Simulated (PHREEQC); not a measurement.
Consider water at 25 °C with 0.29 mol K2HPO4, 0.036 mol KHF2, 0.0023 mol CO2 and 0.45 mol KBr per kg of water. Closed to the air; pH follows from the charge balance.

Model: ion-association model, phreeqc.dat, run in PHREEQC.

This is a speciation only: nothing precipitates in the calculation.

Order these C species by the share of C that they hold, largest first: HCO3-, CO2, CO3-2.

HCO3- (94 %), CO2 (5.3 %), CO3-2 (0.33 %)

The pH is 7.31 and the ionic strength 1.21 mol/kgw. Caution: at this ionic strength the ion-association model is outside its range; a Pitzer model would be the better tool where its parameters exist.
